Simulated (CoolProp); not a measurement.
Vapour-liquid equilibrium of R134a (1) + CF3OCH3 (HFE-143m) (2) at 15.05 °C; x and y are mole fractions of (1).

The numbers come from the multi-fluid Helmholtz-energy mixture model, Tillner-Roth 1994 and Akasaka 2012; pair parameters Bell 2016 in CoolProp.

Question: Give the bubble pressure and the first vapour's composition at x = 0.05, 0.2, 0.5. Is there an azeotrope?

Answer: x = 0.05: 429.4 kPa, y = 0.059; x = 0.2: 442.6 kPa, y = 0.226; x = 0.5: 464.1 kPa, y = 0.530. No azeotrope shows between x = 0.05 and 0.95.

Pair parameters are fitted to limited data, so mixtures are less certain than the pure fluids.
